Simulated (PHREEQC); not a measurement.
PHREEQC input (ion-association model, phreeqc.dat):

```
SOLUTION 1
  temp 25
  pressure 300
  units mol/kgw
  pH 7 charge
  P 0.29
  K 0.29
  C(4) 0.042
  Na 0.08417
  Cl 0.00017
END
```

Output:

```
Initial solution 1.

-----------------------------Solution composition------------------------------

	Elements           Molality       Moles

	C(4)              4.200e-02   4.200e-02
	Cl                1.700e-04   1.700e-04
	K                 2.900e-01   2.900e-01
	Na                8.417e-02   8.417e-02
	P                 2.900e-01   2.900e-01

----------------------------Description of solution----------------------------

                                       pH  =   5.998      Charge balance
                                       pe  =   4.000
    Specific Conductance (µS/cm,  25°C)  = 27422
                        Density (g/cm³)  =   1.04084
                               Volume (L)  =   1.00260
                        Activity of water  =   0.988
                 Ionic strength (mol/kgw)  =   4.237e-01
                       Mass of water (kg)  =   1.000e+00
                 Total alkalinity (eq/kg)  =   8.400e-02
                       Total CO2 (mol/kg)  =   4.200e-02
                       Temperature (°C)  =  25.00
                           Pressure (atm)  = 300.00
                  Electrical balance (eq)  =   2.289e-13
 Percent error, 100*(Cat-|An|)/(Cat+|An|)  =   0.00
                               Iterations  =  10
                                  Total H  = 1.115497e+02
                                  Total O  = 5.677083e+01

----------------------------Distribution of species----------------------------

                                               Log       Log       Log    mole V
   Species          Molality    Activity  Molality  Activity     Gamma  cm³/mol

   H+              1.299e-06   1.004e-06    -5.886    -5.998    -0.112      0.00
   OH-             1.955e-08   1.270e-08    -7.709    -7.896    -0.187     -2.08
   H2O             5.551e+01   9.881e-01     1.744    -0.005     0.000     17.83
C(4)          4.200e-02
   CO2             2.137e-02   2.356e-02    -1.670    -1.628     0.042     34.29
   HCO3-           2.002e-02   1.411e-02    -1.699    -1.850    -0.152     26.47
   NaHCO3          5.823e-04   6.419e-04    -3.235    -3.193     0.042      1.80
   (CO2)2          9.244e-06   1.019e-05    -5.034    -4.992     0.042     68.59
   CO3-2           3.707e-06   9.147e-07    -5.431    -6.039    -0.608     -0.35
   NaCO3-          1.312e-06   9.631e-07    -5.882    -6.016    -0.134      4.29
Cl            1.700e-04
   Cl-             1.700e-04   1.131e-04    -3.770    -3.947    -0.177     18.78
H(0)          9.143e-24
   H2              4.572e-24   5.040e-24   -23.340   -23.298     0.042     28.48
K             2.900e-01
   K+              2.845e-01   1.876e-01    -0.546    -0.727    -0.181     10.40
   KHPO4-          5.488e-03   3.868e-03    -2.261    -2.413    -0.152     38.64
Na            8.417e-02
   Na+             8.244e-02   5.971e-02    -1.084    -1.224    -0.140      0.17
   NaHPO4-         1.142e-03   8.048e-04    -2.942    -3.094    -0.152     63.21
   NaHCO3          5.823e-04   6.419e-04    -3.235    -3.193     0.042      1.80
   NaCO3-          1.312e-06   9.631e-07    -5.882    -6.016    -0.134      4.29
   NaOH            6.723e-20   7.412e-20   -19.172   -19.130     0.042     (0)
O(0)          0.000e+00
   O2              0.000e+00   0.000e+00   -46.110   -46.067     0.042     29.99
P             2.900e-01
   H2PO4-          2.266e-01   1.597e-01    -0.645    -0.797    -0.152     33.85
   HPO4-2          5.678e-02   1.322e-02    -1.246    -1.879    -0.633      9.95
   KHPO4-          5.488e-03   3.868e-03    -2.261    -2.413    -0.152     38.64
   NaHPO4-         1.142e-03   8.048e-04    -2.942    -3.094    -0.152     63.21
   H3PO4           1.843e-05   2.032e-05    -4.734    -4.692     0.042     46.11
   PO4-3           3.145e-07   8.124e-09    -6.502    -8.090    -1.588    -15.71

------------------------------Saturation indices-------------------------------

  Phase               SI** log IAP   log K(298 K, 300 atm)

  CO2(g)            0.02     -1.63   -1.65  CO2
  H2(g)           -20.05    -23.30   -3.25  H2
  H2O(g)           -1.41     -0.01    1.41  H2O
  Halite           -6.78     -5.17    1.61  NaCl
  O2(g)           -43.02    -46.07   -3.05  O2
  Sylvite          -5.62     -4.67    0.94  KCl

**For a gas, SI = log10(fugacity). Fugacity = pressure * phi / 1 atm.
  For ideal gases, phi = 1.
```

This is a speciation only: nothing precipitates in the calculation. Complexes and solids missing from the database can't appear. Under pressure, the constants of complexes without a molar volume in the database are unreliable. Rows of some solids may be left out of the saturation table. The pe isn't typed and stays at its default of 4, so the indices of metals, sulfur and redox gases mean little. Solids without a molar volume get a wrong pressure term in the table.
